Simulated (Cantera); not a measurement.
Cantera run:

```python
import numpy as np
import cantera as ct

gas_names = """
    NO2 NO O2 N2O
""".split()
cond_names = """
    CrN(s) Cr2O3(s) Cr2O3(L) Cr(cr) Cr(L) Cr2N(s)
""".split()


# ... load() reads the species with a 1 bar reference pressure and builds the phases ...
species = {s.name: s for s in load("nasa_gas.yaml", gas_names) + load("nasa_condensed.yaml", cond_names)}
# Each term lists the table entries of one substance; the one whose range holds T is used.
reactions = {
    '3 CrN + 2 Cr2O3 = 7 Cr + 3 NO2(g)':
        [(-3, ['CrN(s)']), (-2, ['Cr2O3(s)', 'Cr2O3(L)']), (7, ['Cr(cr)', 'Cr(L)']), (3, ['NO2'])],
    'Cr2O3 + NO(g) = Cr2N + 2 O2(g)':
        [(-1, ['Cr2O3(s)', 'Cr2O3(L)']), (-1, ['NO']), (1, ['Cr2N(s)']), (2, ['O2'])],
    'N2O(g) + Cr = NO(g) + CrN':
        [(-1, ['N2O']), (-1, ['Cr(cr)', 'Cr(L)']), (1, ['NO']), (1, ['CrN(s)'])],
}


def pick(names, T):
    return next(species[n] for n in names if species[n].thermo.min_temp <= T <= species[n].thermo.max_temp)


results = []
for label, terms in reactions.items():
    print(label)
    print("     T/K   dH/kJ  dS/(J/K)   dG/kJ   log10 K")
    for T in [1298, 1373, 1448, 1523, 1598, 1673]:
        used = [(nu, pick(names, T)) for nu, names in terms]
        dH = sum(nu * s.thermo.h(T) for nu, s in used) / 1e6
        dS = sum(nu * s.thermo.s(T) for nu, s in used) / 1e3
        dG = dH - T * dS / 1e3
        logK = -dG * 1e6 / (ct.gas_constant * T * np.log(10))
        results.append((label, T, dH, dS, dG, logK, [s.name for _, s in used]))
        print(f"{T:8g} {dH:8.1f} {dS:8.1f} {dG:8.1f} {logK:8.2f}")
```

Result:

```
3 CrN + 2 Cr2O3 = 7 Cr + 3 NO2(g)
     T/K   dH/kJ  dS/(J/K)   dG/kJ   log10 K
    1298   2678.7    531.0   1989.4   -80.06
    1373   2678.9    531.2   1949.5   -74.17
    1448   2679.8    531.9   1909.7   -68.89
    1523   2681.4    532.9   1869.8   -64.13
    1598   2683.7    534.4   1829.7   -59.81
    1673   2686.6    536.2   1789.6   -55.87
Cr2O3 + NO(g) = Cr2N + 2 O2(g)
     T/K   dH/kJ  dS/(J/K)   dG/kJ   log10 K
    1298    913.7    174.2    687.6   -27.67
    1373    914.2    174.5    674.6   -25.66
    1448    914.7    174.9    661.4   -23.86
    1523    915.4    175.4    648.3   -22.23
    1598    916.2    175.9    635.1   -20.76
    1673    917.1    176.4    621.9   -19.42
N2O(g) + Cr = NO(g) + CrN
     T/K   dH/kJ  dS/(J/K)   dG/kJ   log10 K
    1298   -104.2     12.8   -120.8     4.86
    1373   -104.6     12.5   -121.8     4.63
    1448   -105.1     12.1   -122.7     4.43
    1523   -105.7     11.7   -123.6     4.24
    1598   -106.4     11.3   -124.4     4.07
    1673   -107.2     10.8   -125.3     3.91
```

Source: NASA polynomial tables (part measured, part estimated), evaluated in Cantera. Condensed species are held in their standard states even where they would react or evaporate.
